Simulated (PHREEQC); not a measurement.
PHREEQC input (ion-association model, phreeqc.dat):

```
SOLUTION 1
  temp 25
  units mol/kgw
  pH 7 charge
  F 0.0606
  Na 0.0036
END
```

Output:

```
Initial solution 1.

-----------------------------Solution composition------------------------------

	Elements           Molality       Moles

	F                 6.060e-02   6.060e-02
	Na                3.600e-03   3.600e-03

----------------------------Description of solution----------------------------

                                       pH  =   2.307      Charge balance
                                       pe  =   4.000
    Specific Conductance (µS/cm,  25°C)  = 2310
                        Density (g/cm³)  =   0.99769
                               Volume (L)  =   1.00361
                        Activity of water  =   0.999
                 Ionic strength (mol/kgw)  =   8.965e-03
                       Mass of water (kg)  =   1.000e+00
                 Total alkalinity (eq/kg)  =  -5.700e-02
                       Temperature (°C)  =  25.00
                  Electrical balance (eq)  =  -1.080e-14
 Percent error, 100*(Cat-|An|)/(Cat+|An|)  =  -0.00
                               Iterations  =   8
                                  Total H  = 1.110694e+02
                                  Total O  = 5.550622e+01

----------------------------Distribution of species----------------------------

                                               Log       Log       Log    mole V
   Species          Molality    Activity  Molality  Activity     Gamma  cm³/mol

   H+              5.378e-03   4.930e-03    -2.269    -2.307    -0.038      0.00
   OH-             2.267e-12   2.051e-12   -11.645   -11.688    -0.044     -4.04
   H2O             5.551e+01   9.988e-01     1.744    -0.001     0.000     18.07
F             6.060e-02
   HF              5.017e-02   5.028e-02    -1.300    -1.299     0.001     12.50
   F-              7.517e-03   6.800e-03    -2.124    -2.167    -0.044     -1.26
   HF2-            1.448e-03   1.312e-03    -2.839    -2.882    -0.043     22.12
   NaF             1.271e-05   1.274e-05    -4.896    -4.895     0.001      7.26
H(0)          3.434e-16
   H2              1.717e-16   1.721e-16   -15.765   -15.764     0.001     28.61
Na            3.600e-03
   Na+             3.587e-03   3.256e-03    -2.445    -2.487    -0.042     -1.39
   NaF             1.271e-05   1.274e-05    -4.896    -4.895     0.001      7.26
   NaOH            6.663e-25   6.676e-25   -24.176   -24.175     0.001     (0)
O(0)          0.000e+00
   O2              0.000e+00   0.000e+00   -60.853   -60.852     0.001     30.40

------------------------------Saturation indices-------------------------------

  Phase               SI** log IAP   log K(298 K,   1 atm)

  H2(g)           -12.66    -15.76   -3.10  H2
  H2O(g)           -1.50     -0.00    1.50  H2O
  O2(g)           -57.96    -60.85   -2.89  O2

**For a gas, SI = log10(fugacity). Fugacity = pressure * phi / 1 atm.
  For ideal gases, phi = 1.
```

Precipitation was switched off in this run. Rows of some solids may be left out of the saturation table. The pe isn't typed and stays at its default of 4, so the indices of metals, sulfur and redox gases mean little. The printed conductance leaves out ions that have no diffusion coefficient in the database.
